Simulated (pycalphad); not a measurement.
Computed with pycalphad from the COST 507 light-alloy database (1999), at 1 atm. The database dates from 1999; later assessments differ in places, in temperatures and in the compounds included.

**Al-1.37Si-1.55C (at.%): equilibrium cooling sequence**

```tsv
T (°C)	phases above	phases below
720.7	AL4C3 + liquid	AL4C3 + AL8SIC7 + liquid
692.1	AL4C3 + AL8SIC7 + liquid	AL8SIC7 + liquid
653.0	AL8SIC7 + liquid	AL8SIC7 + fcc + liquid
604.5	AL8SIC7 + fcc + liquid	AL4SIC4 + fcc + liquid
601.9	AL4SIC4 + fcc + liquid	AL4SIC4 + fcc
531.5	AL4SIC4 + fcc	AL4SIC4 + diamond (Si) + fcc
425 ± 1	AL4SIC4 + diamond (Si) + fcc	AL8SIC7 + diamond (Si) + fcc
```

Changes were sought between steps of 50 K, so a narrower field can be missed. At the top of the range, 1577 °C, the alloy is not yet fully liquid: it holds liquid + AL4C3.

Database names, with the compositions (at.%) that they take in these runs: AL4C3: Al 57 C 43; AL8SIC7: Al 50 C 44 Si 6; AL4SIC4: Al 44 C 44 Si 11.
